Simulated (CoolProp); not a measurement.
The fluid at 400.71 K and 0.154 MPa is throttled through a valve to 0.0677 MPa with no heat exchange. The same conditions are run with several fluids, on thermodynamics alone (safety and materials aside).

Values from CoolProp's reference Helmholtz-energy equation of state of each fluid (acetone: Lemmon 2006; CHF3 (R23): Penoncello 2003; chlorine: Thol 2021; n-hexane: Thol 2019; hydrogen chloride: Thol 2018).

**Question.** Rank acetone, CHF3 (R23), chlorine, n-hexane, hydrogen chloride by temperature change (K), highest first.

**Answer.** CHF3 (R23) (-0.5), hydrogen chloride (-0.7), chlorine (-1.2), n-hexane (-1.5), acetone (-2.6)

```json
[
 {"fluid": "acetone", "final density (kg/m³)": "1.21"},
 {"fluid": "CHF3 (R23)", "final density (kg/m³)": "1.43"},
 {"fluid": "chlorine", "final density (kg/m³)": "1.45"},
 {"fluid": "n-hexane", "final density (kg/m³)": "1.79"},
 {"fluid": "hydrogen chloride", "final density (kg/m³)": "0.743"}
]
```
